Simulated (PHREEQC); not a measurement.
1 g of hydrous ferric oxide (600 m²/g; 0.2 weak and 0.005 strong sites per Fe, Dzombak-Morel constants, diffuse double layer) in 1 kg of water with 0.3 mol/kgw of an inert sodium salt and 0.00014 mol NaAsO2, at 25 °C; the pH is set by adding NaOH or the inert anion's acid. The system is closed to oxygen. CO2 from the air is kept out. Precipitation was switched off in this run.

Model: ion-association model, wateq4f.dat, run in PHREEQC.

```tsv
pH	As sorbed (%)	surface charge σ (C/m²)	surface potential ψ (mV)
3	78.4	0.351	123
3.38	89.3	0.345	122
3.75	94.9	0.338	121
4.12	97.5	0.325	119
4.5	98.7	0.303	116
4.88	99.2	0.271	110
5.25	99.5	0.231	102
5.62	99.6	0.190	93
6	99.7	0.150	81
6.38	99.7	0.114	69
6.75	99.7	0.083	55
7.12	99.8	0.057	41
7.5	99.8	0.033	26
7.88	99.8	0.012	10
8.25	99.7	-0.007	-6
8.62	99.7	-0.028	-21
9	99.5	-0.050	-37
```

The oxide is taken as insoluble; below pH 4 it would dissolve.
